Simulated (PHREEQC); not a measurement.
Predominance of Mn at 25 °C: total Mn 3e-05 mol/kgw, S(6) 0.0021, in an inert sodium salt; pH is set by adding NaOH or an inert acid, and the ionic strength runs from 0.0095 to 0.54 mol/kgw over the map. No CO2 enters from the air. The second axis is log10 of total C(4) in mol/kgw; Mn is present as Mn(2), closed to oxygen. Only these solids could form: Rhodochrosite, Pyrochroite.  Each point names the form that holds most of the Mn.

Computed with PHREEQC (ion-association model, wateq4f.dat).

Which form predominates at each of these points? (1) pH 11.31, log total C(4) -4.75; (2) pH 4.56, log total C(4) -2.67; (3) pH 6.25, log total C(4) -5.58; (4) pH 8.5, log total C(4) -1; (5) pH 9.62, log total C(4) -2.67; (6) pH 10.75, log total C(4) -5.17.

(1) Pyrochroite (solid); (2) Mn+2; (3) Mn+2; (4) Rhodochrosite (solid); (5) Rhodochrosite (solid); (6) Pyrochroite (solid).

Phases and species missing from the database can't appear, and slow reactions may keep a real system off this map.
